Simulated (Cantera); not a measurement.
## Reactions in the system H-K-O

Standard-state values (1 bar) from the NASA 1993 polynomials, evaluated with Cantera. Values are per mole of reaction as written; species without (g) are pure solids or liquids, kept so even where they would boil at 1 bar.

2 KOH(g) + H2(g) → 2 H2O(g) + 2 K

```csv
T (K),ΔH° (kJ),ΔS° (J/K),ΔG° (kJ),log10 K
400,-13.5,-82.1,19.3,-2.52
475,-13.5,-82.1,25.4,-2.80
550,-13.6,-82.3,31.6,-3.00
625,-13.8,-82.5,37.8,-3.16
700,-13.9,-82.7,44.0,-3.28
775,-13.9,-82.7,50.2,-3.38
850,-13.9,-82.7,56.4,-3.47
925,-13.8,-82.5,62.6,-3.53
1000,-13.5,-82.3,68.8,-3.59
1075,-13.1,-81.9,74.9,-3.64
1150,-12.5,-81.4,81.0,-3.68
```

6 KOH(g) → 6 K + 2 O3(g) + 3 H2(g)

```tsv
T (K)	ΔH° (kJ)	ΔS° (J/K)	ΔG° (kJ)	log10 K
400	1699.5	-101.2	1739.9	-227.21
475	1703.9	-91.1	1747.1	-192.12
550	1708.0	-82.9	1753.7	-166.54
625	1712.0	-76.1	1759.6	-147.06
700	1716.0	-70.1	1765.1	-131.71
775	1720.0	-64.7	1770.1	-119.30
850	1724.0	-59.7	1774.8	-109.06
925	1728.1	-55.1	1779.1	-100.46
1000	1732.4	-50.6	1783.1	-93.14
1075	1736.9	-46.3	1786.7	-86.81
1150	1741.5	-42.2	1790.0	-81.30
```

H2(g) + 2 O(g) + 2 K → 2 KOH

```json
[
 {"T (K)": "400", "ΔH° (kJ)": "-1352.3", "ΔS° (J/K)": "-437.9", "ΔG° (kJ)": "-1177.2", "log10 K": "153.72", "condensed phases": "K(l), KOH(s)"},
 {"T (K)": "475", "ΔH° (kJ)": "-1351.2", "ΔS° (J/K)": "-435.4", "ΔG° (kJ)": "-1144.4", "log10 K": "125.85", "condensed phases": "K(l), KOH(s)"},
 {"T (K)": "550", "ΔH° (kJ)": "-1336.5", "ΔS° (J/K)": "-406.8", "ΔG° (kJ)": "-1112.8", "log10 K": "105.68", "condensed phases": "K(l), KOH(s)"},
 {"T (K)": "625", "ΔH° (kJ)": "-1334.6", "ΔS° (J/K)": "-403.6", "ΔG° (kJ)": "-1082.4", "log10 K": "90.46", "condensed phases": "K(l), KOH(s)"},
 {"T (K)": "700", "ΔH° (kJ)": "-1315.3", "ΔS° (J/K)": "-375.0", "ΔG° (kJ)": "-1052.8", "log10 K": "78.56", "condensed phases": "K(l), KOH(l)"},
 {"T (K)": "775", "ΔH° (kJ)": "-1312.6", "ΔS° (J/K)": "-371.4", "ΔG° (kJ)": "-1024.8", "log10 K": "69.07", "condensed phases": "K(l), KOH(l)"},
 {"T (K)": "850", "ΔH° (kJ)": "-1310.0", "ΔS° (J/K)": "-368.2", "ΔG° (kJ)": "-997.0", "log10 K": "61.27", "condensed phases": "K(l), KOH(l)"},
 {"T (K)": "925", "ΔH° (kJ)": "-1307.4", "ΔS° (J/K)": "-365.3", "ΔG° (kJ)": "-969.5", "log10 K": "54.75", "condensed phases": "K(l), KOH(l)"},
 {"T (K)": "1000", "ΔH° (kJ)": "-1304.9", "ΔS° (J/K)": "-362.7", "ΔG° (kJ)": "-942.2", "log10 K": "49.22", "condensed phases": "K(l), KOH(l)"},
 {"T (K)": "1075", "ΔH° (kJ)": "-1302.5", "ΔS° (J/K)": "-360.4", "ΔG° (kJ)": "-915.1", "log10 K": "44.46", "condensed phases": "K(l), KOH(l)"},
 {"T (K)": "1150", "ΔH° (kJ)": "-1300.3", "ΔS° (J/K)": "-358.4", "ΔG° (kJ)": "-888.1", "log10 K": "40.34", "condensed phases": "K(l), KOH(l)"}
]
```
